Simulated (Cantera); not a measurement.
What does this Cantera script print?

```python
import numpy as np
import cantera as ct

gas_names = """
    NO2 NO
""".split()
cond_names = """
    Hg(cr) Hg(L) HgO(s)
""".split()


# ... load() reads the species with a 1 bar reference pressure and builds the phases ...
species = {s.name: s for s in load("nasa_gas.yaml", gas_names) + load("nasa_condensed.yaml", cond_names)}
# Each term lists the table entries of one substance; the one whose range holds T is used.
reactions = {
    'NO2(g) + Hg = HgO + NO(g)':
        [(-1, ['NO2']), (-1, ['Hg(cr)', 'Hg(L)']), (1, ['HgO(s)']), (1, ['NO'])],
}


def pick(names, T):
    return next(species[n] for n in names if species[n].thermo.min_temp <= T <= species[n].thermo.max_temp)


results = []
for label, terms in reactions.items():
    print(label)
    print("     T/K   dH/kJ  dS/(J/K)   dG/kJ   log10 K")
    for T in [425, 475, 525, 575, 625]:
        used = [(nu, pick(names, T)) for nu, names in terms]
        dH = sum(nu * s.thermo.h(T) for nu, s in used) / 1e6
        dS = sum(nu * s.thermo.s(T) for nu, s in used) / 1e3
        dG = dH - T * dS / 1e3
        logK = -dG * 1e6 / (ct.gas_constant * T * np.log(10))
        results.append((label, T, dH, dS, dG, logK, [s.name for _, s in used]))
        print(f"{T:8g} {dH:8.1f} {dS:8.1f} {dG:8.1f} {logK:8.2f}")
```

Result:

```
NO2(g) + Hg = HgO + NO(g)
     T/K   dH/kJ  dS/(J/K)   dG/kJ   log10 K
     425    -32.5    -31.7    -19.0     2.33
     475    -31.9    -30.5    -17.4     1.92
     525    -31.4    -29.4    -15.9     1.59
     575    -30.8    -28.3    -14.5     1.32
     625    -30.2    -27.3    -13.1     1.10
```

Cantera with NASA thermochemical tables; ideal gases at 1 bar, condensed phases pure. Condensed species are held in their standard states even where they would react or evaporate.
